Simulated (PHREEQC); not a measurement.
PHREEQC input (ion-association model, phreeqc.dat):

```
SOLUTION 1
  temp 25
  pressure 300
  units mol/kgw
  pH 7 charge
  B 0.033
END
```

Output (species under 1e-10 mol/kgw left out):

```
Initial solution 1.

-----------------------------Solution composition------------------------------

	Elements           Molality       Moles

	B                 3.300e-02   3.300e-02

----------------------------Description of solution----------------------------

                                       pH  =   5.259      Charge balance
                                       pe  =   4.000
    Specific Conductance (µS/cm,  25°C)  = 1
                        Density (g/cm³)  =   1.01103
                               Volume (L)  =   0.99111
                        Activity of water  =   0.999
                 Ionic strength (mol/kgw)  =   5.528e-06
                       Mass of water (kg)  =   1.000e+00
                 Total alkalinity (eq/kg)  =  -1.097e-15
                       Temperature (°C)  =  25.00
                           Pressure (atm)  = 300.00
                  Electrical balance (eq)  =   1.097e-15
 Percent error, 100*(Cat-|An|)/(Cat+|An|)  =   0.00
                               Iterations  =   7
                                  Total H  = 1.111114e+02
                                  Total O  = 5.560522e+01

----------------------------Distribution of species----------------------------

                                               Log       Log       Log    mole V
   Species          Molality    Activity  Molality  Activity     Gamma  cm³/mol

   H+              5.528e-06   5.513e-06    -5.257    -5.259    -0.001      0.00
   OH-             2.377e-09   2.370e-09    -8.624    -8.625    -0.001     -3.11
   H2O             5.551e+01   9.994e-01     1.744    -0.000     0.000     17.83
B             3.300e-02
   H3BO3           3.299e-02   3.299e-02    -1.482    -1.482     0.000     38.46
   H2BO3-          5.526e-06   5.511e-06    -5.258    -5.259    -0.001     (0)

------------------------------Saturation indices-------------------------------

  Phase               SI** log IAP   log K(298 K, 300 atm)

  H2(g)           -18.57    -21.82   -3.25  H2
  H2O(g)           -1.41     -0.00    1.41  H2O
  O2(g)           -45.96    -49.02   -3.05  O2

**For a gas, SI = log10(fugacity). Fugacity = pressure * phi / 1 atm.
  For ideal gases, phi = 1.
```

No solid was allowed to form. Under pressure, the constants of complexes without a molar volume in the database are unreliable. Rows of some solids may be left out of the saturation table. The pe isn't typed and stays at its default of 4, so the indices of metals, sulfur and redox gases mean little. The printed conductance leaves out ions that have no diffusion coefficient in the database. Solids without a molar volume get a wrong pressure term in the table.
